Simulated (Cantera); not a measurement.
Cantera run:

```python
import numpy as np
import cantera as ct

gas_names = """
    C CCL CCL2 CCL3 CCL4 CH CHCL CHCL3 CH2 CH2CL2 CH3 CH3CL CH4 C2 C2CL2 C2CL4 C2CL6 C2H C2HCL
    C2H2,acetylene C2H2,vinylidene C2H3,vinyl C2H4 C2H5 C2H6 C3 C3H3,propargyl C3H4,allene C3H4,propyne
    C3H4,cyclo- C3H5,allyl C3H6,propylene C3H6,cyclo- C3H7,n-propyl C3H7,i-propyl C3H8 C4 C4H2
    C4H4,1,3-cyclo- C4H6,butadiene C4H6,2-butyne C4H6,cyclo- C4H8,1-butene C4H8,cis2-buten
    C4H8,tr2-butene C4H8,isobutene C4H8,cyclo- C4H9,n-butyl C4H9,i-butyl C4H9,s-butyl C4H9,t-butyl
    C4H10,isobutane C4H10,n-butane C5 C5H6,1,3cyclo- C5H8,cyclo- C5H10,1-pentene C5H10,cyclo-
    C5H11,pentyl C5H11,t-pentyl C5H12,n-pentane C5H12,i-pentane CH3C(CH3)2CH3 C6H2 C6H5,phenyl C6H6
    C6H10,cyclo- C6H12,1-hexene C6H12,cyclo- C6H13,n-hexyl C7H7,benzyl C7H8 C7H14,1-heptene
    C7H15,n-heptyl C7H16,n-heptane C8H8,styrene C8H10,ethylbenz C8H16,1-octene C8H17,n-octyl
    C8H18,isooctane C8H18,n-octane C9H19,n-nonyl C10H8,naphthale C10H21,n-decyl C12H9,o-bipheny
    C12H10,bipheny CL CL2 H HCL H2 Si SiC SiC2 SiC4H12 SiCL SiCL2 SiCL3 SiCL4 SiH SiHCL3 SiH2 SiH2CL2
    SiH3 SiH3CL SiH4 Si2 Si2C Si3
""".split()
cond_names = """
    C(gr) C6H6(L) C7H8(L) C8H18(L),n-octa Si(cr) Si(L) SiC(b)
""".split()


def load(file, names, dense=False):
    # The tables refer to 1 bar. Condensed volumes are neglected.
    table = {s.name: s for s in ct.Species.list_from_file(file)}
    out = []
    for n in names:
        d = dict(table[n].input_data)
        d["thermo"] = dict(d["thermo"], **{"reference-pressure": 1e5})
        if dense:
            d["equation-of-state"] = {"model": "constant-volume", "density": "1e6 g/cm^3"}
        out.append(ct.Species.from_dict(d))
    return out


gas = ct.Solution(thermo="ideal-gas", species=load("nasa_gas.yaml", gas_names))
cond = {s.name: ct.Solution(thermo="fixed-stoichiometry", species=[s], name=s.name)
        for s in load("nasa_condensed.yaml", cond_names, dense=True)}
atoms = {
    'SiH2Cl2': {'Si': 1, 'H': 2, 'CL': 2},
    'CH4': {'C': 1, 'H': 4},
    'H2': {'H': 2},
}
top_T = {'C(gr)': 4500, 'SiC(b)': 3050}  # K; cautious upper limits of use, not melting points


def equilibrate(T, P, feed):
    n = {}
    for name, mol in feed.items():
        for a, k in atoms[name].items():
            n[a] = n.get(a, 0.0) + k * mol
    gas.TPX = T, P, n
    mass = sum(n.values()) * gas.mean_molecular_weight
    gas.equilibrate("TP")
    valid = [c for c in cond.values() if c.min_temp <= T <= top_T.get(c.name, c.max_temp)]
    mix = ct.Mixture([(gas, mass / gas.mean_molecular_weight)] + [(c, 0.0) for c in valid])
    mix.T, mix.P = T, P
    mix.equilibrate("TP", solver="vcs", rtol=1e-11, max_steps=5000)
    return mix


results = []
feed = {'SiH2Cl2': 1, 'CH4': 0.03, 'H2': 1700}  # mol
T = 1523  # K
P = 100000  # Pa
mix = equilibrate(T, P, feed)
results.append((T, P, feed, dict(zip(mix.species_names, mix.species_moles))))
print(gas.report(threshold=0.001))
for i in range(1, mix.n_phases):
    print(f"{mix.phase(i).name:16s} {mix.phase_moles(i):12.5e} mol")
```

Result:

```
       temperature   1523 K
          pressure   1e+05 Pa
           density   0.016244 kg/m^3
  mean mol. weight   2.0569 kg/kmol
   phase of matter   gas

                          1 kg             1 kmol
                     ---------------   ---------------
          enthalpy        1.7977e+07        3.6977e+07  J
   internal energy        1.1821e+07        2.4314e+07  J
           entropy             87284        1.7954e+05  J/K
    Gibbs function       -1.1496e+08       -2.3646e+08  J
 heat capacity c_p             15778             32454  J/K
 heat capacity c_v             11736             24139  J/K

                      mass frac. Y      mole frac. X     chem. pot. / RT
                     ---------------   ---------------   ---------------
               HCL          0.020654         0.0011653           -39.493
                H2           0.97891           0.99879           -18.648
     [ +107 minor]        0.00043612        4.9056e-05

C(gr)             0.00000e+00 mol
Si(cr)            9.85854e-01 mol
SiC(b)            0.00000e+00 mol
```

Equilibrium computed with Cantera from the NASA thermochemical tables; the gas is ideal and each condensed phase is pure.
